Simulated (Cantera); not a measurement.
A freely propagating, adiabatic, planar premixed flame of 9.51 % C₂H₄, 19.0 % O₂, 71.5 % N₂, equivalence ratio 1.5, unburnt at 673 K and 10.0 bar; mixture-averaged transport, grid criteria slope 0.08 and curve 0.16, no radiation.

Computed with Cantera and GRI-Mech 3.0 (53 species, 325 reactions). GRI-Mech 3.0 was tuned for natural gas; its chemistry of ethylene as a main component is partial and can be far from experiment. Burning velocities carry a grid error of a few per cent, more on coarse grids.

x: mole fraction of selected species; z is measured from the peak of heat release.

| z (mm) | T (K) | u (m/s) | x C₂H₄ | x O₂ | x CH₂O | x C₂H₆ | x H | x C₂H |
|---|---|---|---|---|---|---|---|---|
| -0.0874 | 673 | 1.92 | 0.0949 | 0.190 | 2.02e-7 | <1e-8 | <1e-8 | <1e-8 |
| -0.0583 | 674 | 1.93 | 0.0947 | 0.189 | 2.38e-6 | ? | <1e-8 | <1e-8 |
| -0.0437 | 677 | 1.94 | 0.0944 | 0.189 | 1.14e-5 | ? | <1e-8 | <1e-8 |
| -0.0291 | 698 | 2.01 | 0.0932 | 0.186 | 0.000101 | ? | <1e-8 | <1e-8 |
| -0.0146 | 918 | 2.70 | 0.0823 | 0.163 | 0.00141 | ? | 8.34e-6 | <1e-8 |
| -0.00728 | 1289 | 3.88 | 0.0586 | 0.125 | 0.00292 | ? | 0.000271 | 5.64e-8 |
| 0 | 1711 | 5.27 | 0.0266 | 0.0780 | 0.00194 | ? | 0.00138 | 2.74e-6 |
| 0.00728 | 2008 | 6.29 | 0.00710 | 0.0434 | 0.000633 | ? | 0.00297 | 1.52e-5 |
| 0.0146 | 2190 | 6.91 | 0.00118 | 0.0228 | 0.000252 | ? | 0.00449 | 2.39e-5 |
| 0.0291 | 2342 | 7.40 | 2.45e-5 | 0.00610 | 6.47e-5 | ? | 0.00602 | 1.14e-5 |
| 0.0583 | 2404 | 7.57 | 1.92e-7 | 0.000688 | 5.55e-6 | <1e-8 | 0.00585 | 1.09e-6 |
| 0.117 | 2429 | 7.63 | <1e-8 | 0.000135 | 2.30e-7 | <1e-8 | 0.00445 | 3.97e-8 |
| 0.233 | 2446 | 7.68 | <1e-8 | 5.77e-5 | 3.11e-8 | <1e-8 | 0.00302 | <1e-8 |

Task: What belongs in the gaps?

Result: 
- -0.0583, x C₂H₆: 8.59e-8
- -0.0437, x C₂H₆: 4.56e-7
- -0.0291, x C₂H₆: 5.04e-6
- -0.0146, x C₂H₆: 0.000119
- -0.00728, x C₂H₆: 0.000342
- 0, x C₂H₆: 0.000224
- 0.00728, x C₂H₆: 5.38e-5
- 0.0146, x C₂H₆: 8.95e-6
- 0.0291, x C₂H₆: 3.62e-7
